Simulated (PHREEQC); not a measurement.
0.07 mol of Quartz (SiO2) reacts with 1 kg of water at 60 °C by the database's rate law, with 0.73 m² per mol, salt factor 1. Oxygen is held at 0.21 atm. CO2 is held at log p = -2.5 (atm). Precipitation was switched off in this run.

Equilibrium calculation in PHREEQC: ion-association model, phreeqc.dat.

**Question.** Predict SI of Quartz at time (s) = 200000, 502000, 796000, 7960000, 1.26e7.

**Answer.** 
```json
[
 {"time (s)": "200000", "SI of Quartz": "-4.51"},
 {"time (s)": "502000", "SI of Quartz": "-4.11"},
 {"time (s)": "796000", "SI of Quartz": "-3.91"},
 {"time (s)": "7960000", "SI of Quartz": "-2.91"},
 {"time (s)": "1.26e7", "SI of Quartz": "-2.71"}
]
```

Constants without temperature data keep their 25 °C values here.
